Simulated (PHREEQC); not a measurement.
A made-up water analysis in mg/kgw, 75 °C, pH 7.31: Na 2380; K 676; Ca 278; Mg 117; Cl 4680; S(6) as SO4 593; Alkalinity as HCO3 14.2; Si as SiO2 0.964; Ba 2.75.

Valence states are taken as typed.

Model: Pitzer model, pitzer.dat, run in PHREEQC.

| quantity | before | after |
|---|---|---|
| HCO3- (mol/kgw) | 0.000221 | 0.000230 |
| CO2 (mol/kgw) | 1.64e-5 | 1.76e-5 |
| MgOH+ (mol/kgw) | 2.08e-6 | 1.26e-7 |
| CO3-2 (mol/kgw) | 1.13e-6 | 8.44e-7 |
| MgCO3 (mol/kgw) | 6.04e-7 | 3.04e-7 |
| H3SiO4- (mol/kgw) | 2.69e-7 | 1.01e-7 |

### Question
Which change was made?
(A) all concentrations times 4 at the same typed pH
(B) temperature from 75 to 35 °C at the same typed pH
(C) pH from 7.31 to 6.31 at the same alkalinity
(D) Na from 2380 to 7140 mg/kgw

### Answer
B, temperature from 75 to 35 °C at the same typed pH

Precipitation was switched off in this run. Some of these states are supersaturated (in Barite, for instance). At this temperature some constants are extrapolated from 25 °C, and those without enthalpy data are left unchanged.
